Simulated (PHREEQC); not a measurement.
Part of a PHREEQC output (ion-association model, wateq4f.dat) (species under 1e-09 mol/kgw left out):

```
Initial solution 1.

-----------------------------Solution composition------------------------------

	Elements           Molality       Moles

	Cs                1.700e-04   1.700e-04
	F                 6.990e-03   6.990e-03
	N(-3)             1.540e-03   1.540e-03
	Si                7.700e-04   7.700e-04

----------------------------Description of solution----------------------------

                                       pH  =   3.047      Charge balance
                                       pe  =   4.000
                        Activity of water  =   1.000
                 Ionic strength (mol/kgw)  =   3.309e-03
                       Mass of water (kg)  =   1.000e+00
                 Total alkalinity (eq/kg)  =  -5.280e-03
                       Temperature (°C)  =  25.00
                  Electrical balance (eq)  =   8.298e-15
 Percent error, 100*(Cat-|An|)/(Cat+|An|)  =   0.00
                               Iterations  =  18
                                  Total H  = 1.110218e+02
                                  Total O  = 5.550670e+01

----------------------------Distribution of species----------------------------

                                               Log       Log       Log    mole V
   Species          Molality    Activity  Molality  Activity     Gamma  cm³/mol

   H+              9.510e-04   8.976e-04    -3.022    -3.047    -0.025      0.00
   H2O             5.551e+01   9.999e-01     1.744    -0.000     0.000     18.07
Cs            1.700e-04
   Cs+             1.700e-04   1.597e-04    -3.770    -3.797    -0.027     (0)
F             6.990e-03
   HF              1.711e-03   1.712e-03    -2.767    -2.766     0.000     (0)
   F-              1.355e-03   1.272e-03    -2.868    -2.896    -0.028     (0)
   SiF6-2          6.484e-04   5.066e-04    -3.188    -3.295    -0.107     (0)
   HF2-            8.904e-06   8.357e-06    -5.050    -5.078    -0.028     (0)
   H2F2            7.636e-06   7.641e-06    -5.117    -5.117     0.000     (0)
N(-3)         1.540e-03
   NH4+            1.540e-03   1.446e-03    -2.812    -2.840    -0.027     (0)
Si            7.700e-04
   SiF6-2          6.484e-04   5.066e-04    -3.188    -3.295    -0.107     (0)
   H4SiO4          1.216e-04   1.217e-04    -3.915    -3.915     0.000     (0)

------------------------------Saturation indices-------------------------------

  Phase               SI** log IAP   log K(298 K,   1 atm)

  Chalcedony       -0.36     -3.91   -3.55  SiO2
  Cristobalite     -0.33     -3.91   -3.59  SiO2
  H2(g)           -14.09    -17.24   -3.15  H2
  H2O(g)           -1.51     -0.00    1.51  H2O
  NH3(g)          -10.81     -9.04    1.77  NH3
  O2(g)           -55.00    -57.89   -2.89  O2
  Quartz            0.07     -3.91   -3.98  SiO2
  Silicagel        -0.90     -3.91   -3.02  SiO2
  SiO2(a)          -1.20     -3.91   -2.71  SiO2

**For a gas, SI = log10(fugacity). Fugacity = pressure * phi / 1 atm.
  For ideal gases, phi = 1.
```

Q: What share of the Si does its main species hold, and what mean charge does dissolved Si carry?

A: SiF6-2 holds 84 % of the Si; over all its species the charge per Si is -1.68.

Precipitation was switched off in this run. Examples of supersaturated solids here: Quartz (slow to form). Others may be too. SiF6-2 is the database's only silicon fluoride. Rows of some solids may be left out of the saturation table. The pe isn't typed and stays at its default of 4, so the indices of metals, sulfur and redox gases mean little.
